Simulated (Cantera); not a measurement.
A Cantera script and what it prints.

```python
import numpy as np
import cantera as ct

gas_names = """
    O VO2
""".split()
cond_names = """
    V2O5(s) V2O5(L) VO(s) VO(L) V2O3(s) V2O3(L) V(cr) V(L) V2O4(I) V2O4(II) V2O4(L)
""".split()


# ... load() reads the species with a 1 bar reference pressure and builds the phases ...
species = {s.name: s for s in load("nasa_gas.yaml", gas_names) + load("nasa_condensed.yaml", cond_names)}
# Each term lists the table entries of one substance; the one whose range holds T is used.
reactions = {
    'V2O5 = 3 O(g) + 2 VO':
        [(-1, ['V2O5(s)', 'V2O5(L)']), (3, ['O']), (2, ['VO(s)', 'VO(L)'])],
    'V2O5 + V2O3 = 4 VO2(g)':
        [(-1, ['V2O5(s)', 'V2O5(L)']), (-1, ['V2O3(s)', 'V2O3(L)']), (4, ['VO2'])],
    'V2O5 + VO = 3 VO2(g)':
        [(-1, ['V2O5(s)', 'V2O5(L)']), (-1, ['VO(s)', 'VO(L)']), (3, ['VO2'])],
    '4 V2O3 = 2 V + 3 V2O4':
        [(-4, ['V2O3(s)', 'V2O3(L)']), (2, ['V(cr)', 'V(L)']), (3, ['V2O4(I)', 'V2O4(II)', 'V2O4(L)'])],
}


def pick(names, T):
    return next(species[n] for n in names if species[n].thermo.min_temp <= T <= species[n].thermo.max_temp)


results = []
for label, terms in reactions.items():
    print(label)
    print("     T/K   dH/kJ  dS/(J/K)   dG/kJ   log10 K")
    for T in [2273, 2373, 2473, 2573, 2673, 2773]:
        used = [(nu, pick(names, T)) for nu, names in terms]
        dH = sum(nu * s.thermo.h(T) for nu, s in used) / 1e6
        dS = sum(nu * s.thermo.s(T) for nu, s in used) / 1e3
        dG = dH - T * dS / 1e3
        logK = -dG * 1e6 / (ct.gas_constant * T * np.log(10))
        results.append((label, T, dH, dS, dG, logK, [s.name for _, s in used]))
        print(f"{T:8g} {dH:8.1f} {dS:8.1f} {dG:8.1f} {logK:8.2f}")
```

Output:

```
V2O5 = 3 O(g) + 2 VO
     T/K   dH/kJ  dS/(J/K)   dG/kJ   log10 K
    2273   1490.9    428.1    517.9   -11.90
    2373   1490.6    427.9    475.1   -10.46
    2473   1490.3    427.8    432.3    -9.13
    2573   1490.1    427.7    389.5    -7.91
    2673   1489.8    427.6    346.8    -6.78
    2773   1489.5    427.5    304.0    -5.73
V2O5 + V2O3 = 4 VO2(g)
     T/K   dH/kJ  dS/(J/K)   dG/kJ   log10 K
    2273   1560.0    565.4    274.8    -6.31
    2373   1429.7    509.7    220.2    -4.85
    2473   1418.0    504.9    169.5    -3.58
    2573   1406.4    500.3    119.2    -2.42
    2673   1394.7    495.8     69.4    -1.36
    2773   1383.1    491.6     20.0    -0.38
V2O5 + VO = 3 VO2(g)
     T/K   dH/kJ  dS/(J/K)   dG/kJ   log10 K
    2273   1007.8    383.1    137.0    -3.15
    2373    999.8    379.7     98.8    -2.18
    2473    991.8    376.4     61.0    -1.29
    2573    983.7    373.2     23.5    -0.48
    2673    975.7    370.1    -13.6     0.27
    2773    967.8    367.2    -50.5     0.95
4 V2O3 = 2 V + 3 V2O4
     T/K   dH/kJ  dS/(J/K)   dG/kJ   log10 K
    2273    993.3    242.9    441.2   -10.14
    2373    529.0     44.5    423.5    -9.32
    2473    539.5     48.8    418.8    -8.85
    2573    550.0     53.0    413.7    -8.40
    2673    560.5     57.0    408.2    -7.98
    2773    571.0     60.8    402.4    -7.58
```

Source: NASA polynomial tables (part measured, part estimated), evaluated in Cantera. VO: taken at fixed stoichiometry. Condensed species are held in their standard states even where they would react or evaporate.
